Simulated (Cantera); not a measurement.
Cantera with NASA thermochemical tables; ideal gases at 1 bar, condensed phases pure. Values are per mole of reaction as written; species without (g) are pure solids or liquids, kept so even where they would boil at 1 bar. TiC: taken at fixed stoichiometry.

Problem. Between 425 and 550 K, where is each reaction favourable under standard conditions?
- 3 Cl₂(g) + 2 TiC → 2 C + 2 TiCl₃
- TiCl₄ + TiCl₂ → 2 TiCl₃
- TiCl₃ + Cl(g) → TiCl₄(g)

Solution. 
- 3 Cl₂(g) + 2 TiC → 2 C + 2 TiCl₃: ΔG° is -895 kJ at 425 K and -844 kJ at 550 K; it stays negative (K > 1). ΔH° is -1067 kJ and ΔS° -405 J/K at 550 K.
- TiCl₄ + TiCl₂ → 2 TiCl₃: ΔG° is -98 kJ at 425 K and -89 kJ at 550 K; it stays negative (K > 1). ΔH° is -129 kJ and ΔS° -74 J/K at 550 K.
- TiCl₃ + Cl(g) → TiCl₄(g): ΔG° is -183 kJ at 425 K and -188 kJ at 550 K; it stays negative (K > 1). ΔH° is -168 kJ and ΔS° 37 J/K at 550 K.
